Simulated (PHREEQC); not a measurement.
PHREEQC input (ion-association model, wateq4f.dat):

```
SOLUTION 1
  temp 61
  units mol/kgw
  pH 7 charge
  B 0.033
  F 0.132
  Na 0.033
END
```

Output (species under 1e-12 mol/kgw left out):

```
Initial solution 1.

-----------------------------Solution composition------------------------------

	Elements           Molality       Moles

	B                 3.300e-02   3.300e-02
	F                 1.320e-01   1.320e-01
	Na                3.300e-02   3.300e-02

----------------------------Description of solution----------------------------

                                       pH  =   2.934      Charge balance
                                       pe  =   4.000
                        Activity of water  =   0.999
                 Ionic strength (mol/kgw)  =   3.431e-02
                       Mass of water (kg)  =   1.000e+00
                 Total alkalinity (eq/kg)  =  -9.900e-02
                       Temperature (°C)  =  61.00
                  Electrical balance (eq)  =   1.103e-13
 Percent error, 100*(Cat-|An|)/(Cat+|An|)  =   0.00
                               Iterations  =   9
                                  Total H  = 1.110341e+02
                                  Total O  = 5.551703e+01

----------------------------Distribution of species----------------------------

                                               Log       Log       Log    mole V
   Species          Molality    Activity  Molality  Activity     Gamma  cm³/mol

   H+              1.353e-03   1.165e-03    -2.869    -2.934    -0.065      0.00
   OH-             1.017e-10   8.392e-11    -9.993   -10.076    -0.083     (0)
   H2O             5.551e+01   9.986e-01     1.744    -0.001     0.000     18.33
B             3.300e-02
   BF4-            2.749e-02   2.246e-02    -1.561    -1.649    -0.088     (0)
   BF3OH-          2.265e-03   1.851e-03    -2.645    -2.733    -0.088     (0)
   H3BO3           2.047e-03   2.064e-03    -2.689    -2.685     0.003     (0)
   BF2(OH)2-       1.197e-03   9.778e-04    -2.922    -3.010    -0.088     (0)
   BF(OH)3-        3.750e-06   3.064e-06    -5.426    -5.514    -0.088     (0)
   H2BO3-          2.243e-09   1.832e-09    -8.649    -8.737    -0.088     (0)
F             1.320e-01
   BF4-            2.749e-02   2.246e-02    -1.561    -1.649    -0.088     (0)
   HF              9.216e-03   9.289e-03    -2.035    -2.032     0.003     (0)
   F-              3.227e-03   2.664e-03    -2.491    -2.574    -0.083     (0)
   BF3OH-          2.265e-03   1.851e-03    -2.645    -2.733    -0.088     (0)
   BF2(OH)2-       1.197e-03   9.778e-04    -2.922    -3.010    -0.088     (0)
   HF2-            1.318e-04   1.088e-04    -3.880    -3.963    -0.083     (0)
   H2F2            5.598e-05   5.643e-05    -4.252    -4.249     0.003     (0)
   NaF             4.182e-05   4.215e-05    -4.379    -4.375     0.003     (0)
   BF(OH)3-        3.750e-06   3.064e-06    -5.426    -5.514    -0.088     (0)
Na            3.300e-02
   Na+             3.296e-02   2.750e-02    -1.482    -1.561    -0.079     (0)
   NaF             4.182e-05   4.215e-05    -4.379    -4.375     0.003     (0)

------------------------------Saturation indices-------------------------------

  Phase               SI** log IAP   log K(334 K,   1 atm)

  H2(g)           -13.87    -17.16   -3.29  H2
  H2O(g)           -0.68     -0.00    0.68  H2O
  O2(g)           -44.63    -47.70   -3.07  O2

**For a gas, SI = log10(fugacity). Fugacity = pressure * phi / 1 atm.
  For ideal gases, phi = 1.
```

No solid was allowed to form. Complexes and solids missing from the database can't appear. Constants without temperature data keep their 25 °C values here. Real BF4- forms and hydrolyses slowly; the run takes it at equilibrium. Rows of some solids may be left out of the saturation table. The pe isn't typed and stays at its default of 4, so the indices of metals, sulfur and redox gases mean little. Solids whose constants lack an enthalpy keep their 25 °C log K in the table.
